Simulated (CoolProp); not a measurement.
A simple Rankine cycle with CF3OCH3 (HFE-143m): condensing at 300.15 K, boiler at 1.73 MPa, turbine inlet 356.5 K, turbine efficiency 0.85, pump efficiency 0.7, no recuperator. Each further row changes one setting.

Values from CoolProp's reference Helmholtz-energy equation of state, Akasaka 2012.

```tsv
case	thermal efficiency (%)	net work (kJ/kg)	heat in (kJ/kg)	turbine exit temperature (K)	volume ratio over the turbine
as stated	(withheld)	18.6	216	(withheld)	3.02
turbine inlet 376.5 K	8.7	(withheld)	242	(withheld)	2.92
condensing temperature 292.15 K	(withheld)	23.1	227	312.3	(withheld)
boiler pressure 1.21 MPa	6.0	(withheld)	227	334.1	2.01
turbine efficiency 0.75	7.5	16.3	216	321.6	3.05
```

Problem. Fill in the missing entries.

Solution. 
- as stated, thermal efficiency (%): 8.6
- as stated, turbine exit temperature (K): 319.4
- turbine inlet 376.5 K, net work (kJ/kg): 21.0
- turbine inlet 376.5 K, turbine exit temperature (K): 341.2
- condensing temperature 292.15 K, thermal efficiency (%): 10.2
- condensing temperature 292.15 K, volume ratio over the turbine: 3.83
- boiler pressure 1.21 MPa, net work (kJ/kg): 13.6
